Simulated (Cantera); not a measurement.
Predominance diagram of Fe at 1400 K against the partial pressures of O₂ and S₂ (log10, bar). Standard-state values (1 bar) from the NASA 1993 polynomials, evaluated with Cantera. Candidates: Fe(γ), FeO(s), FeS(s), Fe₂O₃(s), Fe₃O₄(s). Only these pure phases compete in this equilibrium. FeO, FeS: taken at fixed stoichiometry.

Problem. Which phase is stable at these pairs, and which metal-bearing vapour leads over it? (-14.5, -8.2); (-8.1, -7.3); (-21, -3.6); (-11.3, -1.8); (-16.2, -4.5); (-11.3, -8.2); (-19.4, -8.2)

Solution. 
```csv
log p(O₂),log p(S₂),phase,chief vapour,log p (bar)
-14.5,-8.2,Fe(γ),Fe,-7.8
-8.1,-7.3,Fe₃O₄(s),Fe,-10.8
-21,-3.6,FeS(s),Fe,-8.8
-11.3,-1.8,FeS(s),Fe,-9.7
-16.2,-4.5,FeS(s),Fe,-8.3
-11.3,-8.2,FeO(s),Fe,-8.9
-19.4,-8.2,Fe(γ),Fe,-7.8
```
